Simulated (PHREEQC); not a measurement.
Part of a PHREEQC output (ion-association model, phreeqc.dat) (species under 1e-09 mol/kgw left out):

```
Initial solution 1.

-----------------------------Solution composition------------------------------

	Elements           Molality       Moles

	C(4)              1.700e-04   1.700e-04
	K                 2.800e-03   2.800e-03

----------------------------Description of solution----------------------------

                                       pH  =  11.492      Charge balance
                                       pe  =   4.000
    Specific Conductance (µS/cm,  20°C)  = 613
                        Density (g/cm³)  =   1.00287
                               Volume (L)  =   0.99730
                        Activity of water  =   1.000
                 Ionic strength (mol/kgw)  =   2.961e-03
                       Mass of water (kg)  =   1.000e+00
                 Total alkalinity (eq/kg)  =   2.800e-03
                       Total CO2 (mol/kg)  =   1.700e-04
                       Temperature (°C)  =  20.00
                           Pressure (atm)  = 100.00
                  Electrical balance (eq)  =  -1.735e-18
 Percent error, 100*(Cat-|An|)/(Cat+|An|)  =  -0.00
                               Iterations  =   9
                                  Total H  = 1.110149e+02
                                  Total O  = 5.550920e+01

----------------------------Distribution of species----------------------------

                                               Log       Log       Log    mole V
   Species          Molality    Activity  Molality  Activity     Gamma  cm³/mol

   OH-             2.469e-03   2.327e-03    -2.607    -2.633    -0.026     -3.80
   H2O             5.551e+01   9.999e-01     1.744    -0.000     0.000     17.97
C(4)          1.700e-04
   CO3-2           1.608e-04   1.278e-04    -3.794    -3.894    -0.100     -4.75
   HCO3-           9.171e-06   8.658e-06    -5.038    -5.063    -0.025     24.39
K             2.800e-03
   K+              2.800e-03   2.639e-03    -2.553    -2.579    -0.026      9.20

------------------------------Saturation indices-------------------------------

  Phase               SI** log IAP   log K(293 K, 100 atm)

  CO2(g)           -8.75    -10.22   -1.47  CO2
  H2(g)           -31.02    -34.16   -3.14  H2
  H2O(g)           -1.60     -0.00    1.60  H2O
  O2(g)           -22.88    -25.78   -2.91  O2

**For a gas, SI = log10(fugacity). Fugacity = pressure * phi / 1 atm.
  For ideal gases, phi = 1.
```

Question: What share of the C does its main species hold, and what mean charge does dissolved C carry?

Answer: CO3-2 holds 95 % of the C; over all its species the charge per C is -1.95.

Precipitation was switched off in this run. Under pressure, the constants of complexes without a molar volume in the database are unreliable. Rows of some solids may be left out of the saturation table. The pe isn't typed and stays at its default of 4, so the indices of metals, sulfur and redox gases mean little. Solids without a molar volume get a wrong pressure term in the table.
